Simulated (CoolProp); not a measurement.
A single-stage vapour-compression cycle with 1-butene: evaporating at 235.15 K (dew point), condensing at 304.15 K (bubble point), superheat 2 K, subcooling 5 K, compressor efficiency 0.85, no pressure losses. Each further row changes one setting.

Values from CoolProp's reference Helmholtz-energy equation of state, Lemmon 2005. It is a short technical equation, of lower accuracy than the large ones.

```json
[
 {"case": "as stated", "cooling COP": "2.29", "pressure ratio": "14.6", "discharge temperature (K)": "329.0", "refrigerating effect (kJ/kg)": "284", "volumetric capacity (kJ/m³)": "199"},
 {"case": "evaporating temperature 240.15 K", "cooling COP": "…", "pressure ratio": "11.4", "discharge temperature (K)": "…", "refrigerating effect (kJ/kg)": "…", "volumetric capacity (kJ/m³)": "…"},
 {"case": "condensing temperature 299.15 K", "cooling COP": "2.53", "pressure ratio": "…", "discharge temperature (K)": "323.6", "refrigerating effect (kJ/kg)": "296", "volumetric capacity (kJ/m³)": "207"},
 {"case": "subcooling 10 K", "cooling COP": "…", "pressure ratio": "14.6", "discharge temperature (K)": "329.0", "refrigerating effect (kJ/kg)": "295", "volumetric capacity (kJ/m³)": "207"},
 {"case": "superheat 12 K", "cooling COP": "…", "pressure ratio": "14.6", "discharge temperature (K)": "…", "refrigerating effect (kJ/kg)": "297", "volumetric capacity (kJ/m³)": "199"},
 {"case": "compressor efficiency 0.75", "cooling COP": "2.02", "pressure ratio": "14.6", "discharge temperature (K)": "338.4", "refrigerating effect (kJ/kg)": "284", "volumetric capacity (kJ/m³)": "199"}
]
```

Problem. Fill in the missing entries.

Solution. 
- evaporating temperature 240.15 K, cooling COP: 2.57
- evaporating temperature 240.15 K, discharge temperature (K): 325.8
- evaporating temperature 240.15 K, refrigerating effect (kJ/kg): 290
- evaporating temperature 240.15 K, volumetric capacity (kJ/m³): 258
- condensing temperature 299.15 K, pressure ratio: 12.6
- subcooling 10 K, cooling COP: 2.38
- superheat 12 K, cooling COP: 2.30
- superheat 12 K, discharge temperature (K): 339.6
